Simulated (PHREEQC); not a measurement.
Predominance of As at 25 °C: total As 3e-07 mol/kgw, P 0.0019, in an inert sodium salt; pH is set by adding NaOH or an inert acid, and the ionic strength runs from 0.0067 to 0.15 mol/kgw over the map. No CO2 enters from the air. The second axis is pe, inside the stability field of water, with full redox equilibrium. Only these solids could form: Arsenolite, As_native.  Each point names the form that holds most of the As.

Equilibrium calculation in PHREEQC: ion-association model, wateq4f.dat.

Question: At pe = -4, how does the predominant form change with pH (grid from 5 to 13, step 1)?

Answer: As_native (solid) at pH 5; H3AsO3 (aq) at pH 6 to 9; HAsO4-2 at pH 10 to 11; AsO4-3 at pH 12 to 13.

Question: At pe = 17, how does the predominant form change with pH (grid from 1 to 3, step 1)?

Answer: H3AsO4 (aq) at pH 1 to 2; H2AsO4- at pH 3.

Phases and species missing from the database can't appear, and slow reactions may keep a real system off this map. H3PO4, which wateq4f.dat lacks, is added to it with the constant of phreeqc.dat.
